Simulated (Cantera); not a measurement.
Cantera with NASA thermochemical tables; ideal gases at 1 bar, condensed phases pure. Values are per mole of reaction as written; species without (g) are pure solids or liquids, kept so even where they would boil at 1 bar.

2 CsOH + Cl2(g) → H2O(g) + O(g) + 2 CsCl, with ΔH° = -44.9 kJ and ΔS° = 131.6 J/K at 300 K.

### Question
How far is the shortcut ΔG° ≈ ΔH°(300 K) − T·ΔS°(300 K) from the full temperature-dependent value at 450, 525, 600, 675, 750, 825, 900, 975, 1050, 1125 K?

### Answer
```tsv
T (K)	shortcut (kJ)	full (kJ)	difference (kJ)	difference in log10 K	condensed phases
450	-104.1	-103.4	-0.7	0.08	CsOH(s), CsCl(s)
525	-114.0	-111.4	-2.6	0.26	CsOH(s), CsCl(s)
600	-123.9	-117.7	-6.2	0.54	CsOH(l), CsCl(s)
675	-133.8	-122.9	-10.9	0.84	CsOH(l), CsCl(s)
750	-143.6	-127.9	-15.7	1.09	CsOH(l), CsCl(s)
825	-153.5	-133.5	-20.0	1.26	CsOH(l), CsCl(s)
900	-163.4	-139.1	-24.3	1.41	CsOH(l), CsCl(s)
975	-173.2	-146.5	-26.7	1.43	CsOH(l), CsCl(l)
1050	-183.1	-154.7	-28.4	1.41	CsOH(l), CsCl(l)
1125	-193.0	-163.0	-30.0	1.39	CsOH(l), CsCl(l)
```
The shortcut ignores heat capacities and the phase changes listed.
